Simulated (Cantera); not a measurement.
Roasting and sulfation: FeS2 + SO3 + O2

Input: 1 mol FeS2, 0.21 mol SO3, a varied amount of O2, equilibrated at 0.133 bar.

Cantera equilibrium calculation (NASA polynomials, part measured and part estimated; ideal gas, pure solids and liquids). Candidate condensed phases: Fe, FeO, FeS, FeSO4, FeS2, Fe2O3, Fe2(SO4)3, Fe3O4, S; 12 gas species. Metal and sulfide melt together well below either melting point, which pure phases cannot show. Mutual solubility and eutectic melting of coexisting phases are not modelled. The tables' stoichiometric FeO is somewhat more stable than real wüstite, so its field is too wide. FeO, FeS: taken at fixed stoichiometry. Equilibrium is a limit: real reactors are often held back by kinetics, nucleation or transport.

Stable condensed phases:

```
T in K \ n(O2) in mol
         0.11 0.14 0.18 0.24 0.31 0.41 0.54
   1623     A    A    A    A    A    B    B
   1573     A    A    A    A    A    A    B
   1523     A    A    A    A    A    A    B
   1473     A    A    A    A    A    A    B
   1423     A    A    A    A    A    A    A
   1373     A    A    A    A    A    A    A
   1323     A    A    A    A    A    A    A
   1273     A    A    A    A    A    A    A
   1223     A    A    A    A    A    A    A
   1173     A    A    A    A    A    A    A
   1123     A    A    A    A    A    A    A
```

A: FeS; B: FeO + FeS.
